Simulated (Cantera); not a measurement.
An isothermal, constant-pressure homogeneous reactor starts with CH4 : CO2 = 1 : 1.9 (molar parts), at 2050 K and 975 Torr.

Cantera simulation using GRI-Mech 3.0 (53 species, 325 reactions); the numbers are that mechanism's predictions, not measurements.

One state of this run: x CH4 = 0.00394; x CO2 = 0.0697; x HCO = 2.69e-7; x H2O2 = 9.20e-11; x HO2 = 5.03e-11; x CH2O = 3.86e-6. x: mole fraction; the columns are a selection and need not sum to one.

Question: Which value of t (s) does it belong to?
A) 0.00917
B) 1.05
C) 0.0237
D) 7.00

Answer: A, 0.00917
